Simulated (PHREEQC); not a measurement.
0.67 g of hydrous ferric oxide (600 m²/g; 0.2 weak and 0.005 strong sites per Fe, Dzombak-Morel constants, diffuse double layer) in 1 kg of water with 0.3 mol/kgw of an inert sodium salt and 0.3 mmol/kgw NaF, 0.026 mmol/kgw ZnCl2 and 0.66 mmol/kgw Na2SO4, at 25 °C; the pH is set by adding NaOH or the inert anion's acid. O2 is buffered at 0.21 atm. No CO2 enters from the air. Precipitation was switched off in this run.

Base run: PHREEQC, ion-association model, wateq4f.dat. Each further column changes one thing. The table gives Zn sorbed (%).

```json
[
 {"pH": "4", "base": "0.1", "no electrostatic term (-no_edl)": "0.1", "background salt from 0.3 to 0.03 mol/kgw": "0.1", "oxide from 0.67 to 3.4 g/kgw": "0.3", "0.00018 mol/kgw CdCl2 added": "0.1"},
 {"pH": "4.5", "base": "0.5", "no electrostatic term (-no_edl)": "0.6", "background salt from 0.3 to 0.03 mol/kgw": "0.9", "oxide from 0.67 to 3.4 g/kgw": "2.5", "0.00018 mol/kgw CdCl2 added": "0.5"},
 {"pH": "5", "base": "4.5", "no electrostatic term (-no_edl)": "5.1", "background salt from 0.3 to 0.03 mol/kgw": "7.6", "oxide from 0.67 to 3.4 g/kgw": "18.3", "0.00018 mol/kgw CdCl2 added": "4.3"},
 {"pH": "6", "base": "65.0", "no electrostatic term (-no_edl)": "74.4", "background salt from 0.3 to 0.03 mol/kgw": "74.5", "oxide from 0.67 to 3.4 g/kgw": "92.8", "0.00018 mol/kgw CdCl2 added": "37.9"},
 {"pH": "6.5", "base": "90.6", "no electrostatic term (-no_edl)": "95.4", "background salt from 0.3 to 0.03 mol/kgw": "94.0", "oxide from 0.67 to 3.4 g/kgw": "98.9", "0.00018 mol/kgw CdCl2 added": "59.6"},
 {"pH": "7", "base": "98.3", "no electrostatic term (-no_edl)": "99.3", "background salt from 0.3 to 0.03 mol/kgw": "98.9", "oxide from 0.67 to 3.4 g/kgw": "99.8", "0.00018 mol/kgw CdCl2 added": "85.7"},
 {"pH": "7.5", "base": "99.7", "no electrostatic term (-no_edl)": "99.9", "background salt from 0.3 to 0.03 mol/kgw": "99.8", "oxide from 0.67 to 3.4 g/kgw": "100.0", "0.00018 mol/kgw CdCl2 added": "96.8"},
 {"pH": "8.5", "base": "100.0", "no electrostatic term (-no_edl)": "100.0", "background salt from 0.3 to 0.03 mol/kgw": "100.0", "oxide from 0.67 to 3.4 g/kgw": "100.0", "0.00018 mol/kgw CdCl2 added": "99.9"},
 {"pH": "9", "base": "100.0", "no electrostatic term (-no_edl)": "100.0", "background salt from 0.3 to 0.03 mol/kgw": "100.0", "oxide from 0.67 to 3.4 g/kgw": "100.0", "0.00018 mol/kgw CdCl2 added": "99.9"},
 {"pH": "9.5", "base": "100.0", "no electrostatic term (-no_edl)": "99.9", "background salt from 0.3 to 0.03 mol/kgw": "100.0", "oxide from 0.67 to 3.4 g/kgw": "100.0", "0.00018 mol/kgw CdCl2 added": "99.9"},
 {"pH": "10", "base": "100.0", "no electrostatic term (-no_edl)": "99.0", "background salt from 0.3 to 0.03 mol/kgw": "100.0", "oxide from 0.67 to 3.4 g/kgw": "100.0", "0.00018 mol/kgw CdCl2 added": "99.9"},
 {"pH": "11", "base": "99.9", "no electrostatic term (-no_edl)": "55.5", "background salt from 0.3 to 0.03 mol/kgw": "100.0", "oxide from 0.67 to 3.4 g/kgw": "100.0", "0.00018 mol/kgw CdCl2 added": "98.8"},
 {"pH": "11.5", "base": "99.6", "no electrostatic term (-no_edl)": "9.2", "background salt from 0.3 to 0.03 mol/kgw": "100.0", "oxide from 0.67 to 3.4 g/kgw": "100.0", "0.00018 mol/kgw CdCl2 added": "91.2"},
 {"pH": "12", "base": "94.0", "no electrostatic term (-no_edl)": "0.4", "background salt from 0.3 to 0.03 mol/kgw": "99.6", "oxide from 0.67 to 3.4 g/kgw": "99.4", "0.00018 mol/kgw CdCl2 added": "37.9"}
]
```

 In at least one series the solution becomes supersaturated in solids that the run did not let form, among them Zincite(c).
